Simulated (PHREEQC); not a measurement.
1 kg of water holding 0.0073 mol/kgw MgSO4, 0.0049 mol/kgw H3BO3 and 0.0068 mol/kgw NaCl is evaporated at 25 °C; the solids stay in contact with the brine. The system is closed to CO2. Solids allowed: Bischofite, Bloedite, Brucite, Epsomite, Halite, Hexahydrite, Kieserite, Mirabilite, Thenardite, Borax, Boric_acid,s, NaBO2:4H2O, NaB5O8:5H2O, Teepleite, MgCl2_4H2O. Others were left out.

All values are PHREEQC results (Pitzer model, pitzer.dat), not measurements.

```json
[
 {"water left (kg)": "1", "ionic strength": "0.0360", "water activity": "0.999", "Boric_acid,s (mol)": "0", "Cl in solution (mol/kgw)": "0.00680", "Na in solution (mol/kgw)": "0.00680", "Mg in solution (mol/kgw)": "0.00730", "pH": "5.81"},
 {"water left (kg)": "0.8219", "ionic strength": "0.0438", "water activity": "0.999", "Boric_acid,s (mol)": "0", "Cl in solution (mol/kgw)": "0.00827", "Na in solution (mol/kgw)": "0.00827", "Mg in solution (mol/kgw)": "0.00888", "pH": "5.77"},
 {"water left (kg)": "0.5552", "ionic strength": "0.0648", "water activity": "0.999", "Boric_acid,s (mol)": "0", "Cl in solution (mol/kgw)": "0.0122", "Na in solution (mol/kgw)": "0.0122", "Mg in solution (mol/kgw)": "0.0131", "pH": "5.69"},
 {"water left (kg)": "0.4563", "ionic strength": "0.0789", "water activity": "0.999", "Boric_acid,s (mol)": "0", "Cl in solution (mol/kgw)": "0.0149", "Na in solution (mol/kgw)": "0.0149", "Mg in solution (mol/kgw)": "0.0160", "pH": "5.65"},
 {"water left (kg)": "0.375", "ionic strength": "0.0960", "water activity": "0.999", "Boric_acid,s (mol)": "0", "Cl in solution (mol/kgw)": "0.0181", "Na in solution (mol/kgw)": "0.0181", "Mg in solution (mol/kgw)": "0.0195", "pH": "5.60"},
 {"water left (kg)": "0.2533", "ionic strength": "0.142", "water activity": "0.998", "Boric_acid,s (mol)": "0", "Cl in solution (mol/kgw)": "0.0268", "Na in solution (mol/kgw)": "0.0268", "Mg in solution (mol/kgw)": "0.0288", "pH": "5.52"},
 {"water left (kg)": "0.2082", "ionic strength": "0.173", "water activity": "0.998", "Boric_acid,s (mol)": "0", "Cl in solution (mol/kgw)": "0.0327", "Na in solution (mol/kgw)": "0.0327", "Mg in solution (mol/kgw)": "0.0351", "pH": "5.48"},
 {"water left (kg)": "0.1711", "ionic strength": "0.210", "water activity": "0.997", "Boric_acid,s (mol)": "0", "Cl in solution (mol/kgw)": "0.0397", "Na in solution (mol/kgw)": "0.0397", "Mg in solution (mol/kgw)": "0.0427", "pH": "5.43"},
 {"water left (kg)": "0.1156", "ionic strength": "0.311", "water activity": "0.996", "Boric_acid,s (mol)": "0", "Cl in solution (mol/kgw)": "0.0588", "Na in solution (mol/kgw)": "0.0588", "Mg in solution (mol/kgw)": "0.0631", "pH": "5.33"},
 {"water left (kg)": "0.09502", "ionic strength": "0.379", "water activity": "0.995", "Boric_acid,s (mol)": "0", "Cl in solution (mol/kgw)": "0.0716", "Na in solution (mol/kgw)": "0.0716", "Mg in solution (mol/kgw)": "0.0768", "pH": "5.28"},
 {"water left (kg)": "0.06418", "ionic strength": "0.561", "water activity": "0.993", "Boric_acid,s (mol)": "0", "Cl in solution (mol/kgw)": "0.106", "Na in solution (mol/kgw)": "0.106", "Mg in solution (mol/kgw)": "0.114", "pH": "5.15"},
 {"water left (kg)": "0.05275", "ionic strength": "0.682", "water activity": "0.991", "Boric_acid,s (mol)": "0", "Cl in solution (mol/kgw)": "0.129", "Na in solution (mol/kgw)": "0.129", "Mg in solution (mol/kgw)": "0.138", "pH": "5.08"},
 {"water left (kg)": "0.04335", "ionic strength": "0.830", "water activity": "0.989", "Boric_acid,s (mol)": "0", "Cl in solution (mol/kgw)": "0.157", "Na in solution (mol/kgw)": "0.157", "Mg in solution (mol/kgw)": "0.168", "pH": "5.00"},
 {"water left (kg)": "0.0293", "ionic strength": "1.23", "water activity": "0.984", "Boric_acid,s (mol)": "0", "Cl in solution (mol/kgw)": "0.232", "Na in solution (mol/kgw)": "0.232", "Mg in solution (mol/kgw)": "0.249", "pH": "4.82"},
 {"water left (kg)": "0.02407", "ionic strength": "1.50", "water activity": "0.981", "Boric_acid,s (mol)": "0", "Cl in solution (mol/kgw)": "0.282", "Na in solution (mol/kgw)": "0.282", "Mg in solution (mol/kgw)": "0.303", "pH": "4.70"},
 {"water left (kg)": "0.01979", "ionic strength": "1.82", "water activity": "0.977", "Boric_acid,s (mol)": "0", "Cl in solution (mol/kgw)": "0.344", "Na in solution (mol/kgw)": "0.344", "Mg in solution (mol/kgw)": "0.369", "pH": "4.58"},
 {"water left (kg)": "0.01337", "ionic strength": "2.69", "water activity": "0.965", "Boric_acid,s (mol)": "0", "Cl in solution (mol/kgw)": "0.509", "Na in solution (mol/kgw)": "0.509", "Mg in solution (mol/kgw)": "0.546", "pH": "4.30"},
 {"water left (kg)": "0.01099", "ionic strength": "3.27", "water activity": "0.957", "Boric_acid,s (mol)": "0", "Cl in solution (mol/kgw)": "0.619", "Na in solution (mol/kgw)": "0.619", "Mg in solution (mol/kgw)": "0.664", "pH": "4.13"},
 {"water left (kg)": "0.00903", "ionic strength": "3.99", "water activity": "0.946", "Boric_acid,s (mol)": "0", "Cl in solution (mol/kgw)": "0.753", "Na in solution (mol/kgw)": "0.753", "Mg in solution (mol/kgw)": "0.808", "pH": "3.95"},
 {"water left (kg)": "0.006094", "ionic strength": "5.91", "water activity": "0.912", "Boric_acid,s (mol)": "0", "Cl in solution (mol/kgw)": "1.12", "Na in solution (mol/kgw)": "1.12", "Mg in solution (mol/kgw)": "1.20", "pH": "3.53"},
 {"water left (kg)": "0.005013", "ionic strength": "7.18", "water activity": "0.889", "Boric_acid,s (mol)": "0.000765", "Cl in solution (mol/kgw)": "1.36", "Na in solution (mol/kgw)": "1.36", "Mg in solution (mol/kgw)": "1.46", "pH": "3.42"}
]
```

Boric_acid,s from water left = 0.005013 kg (pH 3.42).

Species that the database lacks are ignored.
